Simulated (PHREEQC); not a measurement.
1.1 g of hydrous ferric oxide (600 m²/g; 0.2 weak and 0.005 strong sites per Fe, Dzombak-Morel constants, diffuse double layer) in 1 kg of water with 0.1 mol/kgw of an inert sodium salt and 0.0065 mol/kgw CdCl2 and 9.2e-06 mol/kgw Ag2SO4, at 25 °C; the pH is set by adding NaOH or the inert anion's acid. Oxygen alone is held at its pressure in air (log pO2 = -0.68). The system is closed to CO2. No solid was allowed to form.

The series has 13 steps of pH, from 3 to 9.

The numbers come from PHREEQC with the ion-association model, wateq4f.dat.

Near which pH is half of the S sorbed, and on which side is more sorbed?

Near pH 7.2, with more sorbed at lower pH.

Along this series the solution becomes supersaturated in solids that the run did not let form, among them Cd(OH)2, CdOHCl, Cerargyrite. The oxide is taken as insoluble; below pH 4 it would dissolve.
